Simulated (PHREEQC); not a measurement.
Part of a PHREEQC output (ion-association model, wateq4f.dat) (species under 1e-09 mol/kgw left out):

```
Initial solution 1.

-----------------------------Solution composition------------------------------

	Elements           Molality       Moles

	B                 1.600e-02   1.600e-02
	C(4)              2.700e-04   2.700e-04
	N(-3)             2.000e-01   2.000e-01
	Na                5.400e-04   5.400e-04

----------------------------Description of solution----------------------------

                                       pH  =  10.383      Charge balance
                                       pe  =   4.000
                        Activity of water  =   0.996
                 Ionic strength (mol/kgw)  =   1.593e-02
                       Mass of water (kg)  =   1.000e+00
                 Total alkalinity (eq/kg)  =   2.005e-01
                       Total CO2 (mol/kg)  =   2.700e-04
                       Temperature (°C)  =  25.00
                  Electrical balance (eq)  =  -1.983e-14
 Percent error, 100*(Cat-|An|)/(Cat+|An|)  =  -0.00
                               Iterations  =   8
                                  Total H  = 1.116610e+02
                                  Total O  = 5.555530e+01

----------------------------Distribution of species----------------------------

                                               Log       Log       Log    mole V
   Species          Molality    Activity  Molality  Activity     Gamma  cm³/mol

   OH-             2.742e-04   2.409e-04    -3.562    -3.618    -0.056     (0)
   H2O             5.551e+01   9.963e-01     1.744    -0.002     0.000     18.07
B             1.600e-02
   H2BO3-          1.506e-02   1.316e-02    -1.822    -1.881    -0.058     (0)
   H3BO3           9.437e-04   9.472e-04    -3.025    -3.024     0.002     (0)
C(4)          2.700e-04
   CO3-2           1.666e-04   1.027e-04    -3.778    -3.989    -0.210     (0)
   HCO3-           1.023e-04   9.063e-05    -3.990    -4.043    -0.053     (0)
   NaCO3-          1.027e-06   9.097e-07    -5.989    -6.041    -0.053     (0)
   NaHCO3          2.417e-08   2.426e-08    -7.617    -7.615     0.002     (0)
   CO2             8.438e-09   8.469e-09    -8.074    -8.072     0.002     (0)
N(-3)         2.000e-01
   NH3             1.848e-01   1.848e-01    -0.733    -0.733     0.000     (0)
   NH4+            1.523e-02   1.343e-02    -1.817    -1.872    -0.055     (0)
Na            5.400e-04
   Na+             5.389e-04   4.759e-04    -3.268    -3.322    -0.054     (0)
   NaCO3-          1.027e-06   9.097e-07    -5.989    -6.041    -0.053     (0)
   NaHCO3          2.417e-08   2.426e-08    -7.617    -7.615     0.002     (0)

------------------------------Saturation indices-------------------------------

  Phase               SI** log IAP   log K(298 K,   1 atm)

  CO2(g)           -6.60     -8.07   -1.47  CO2
  H2(g)           -28.77    -31.92   -3.15  H2
  H2O(g)           -1.51     -0.00    1.51  H2O
  Nahcolite        -6.82     -7.37   -0.55  NaHCO3
  Natron           -9.34    -10.65   -1.31  Na2CO3:10H2O
  NH3(g)           -2.50     -0.73    1.77  NH3
  O2(g)           -25.66    -28.55   -2.89  O2
  Thermonatrite   -10.76    -10.64    0.12  Na2CO3:H2O
  Trona           -17.21    -18.00   -0.80  NaHCO3:Na2CO3:2H2O

**For a gas, SI = log10(fugacity). Fugacity = pressure * phi / 1 atm.
  For ideal gases, phi = 1.
```

What share of the N does its main species hold, and what mean charge does dissolved N carry?

NH3 holds 92 % of the N; over all its species the charge per N is 0.08.

Precipitation was switched off in this run. Rows of some solids may be left out of the saturation table. The pe isn't typed and stays at its default of 4, so the indices of metals, sulfur and redox gases mean little.
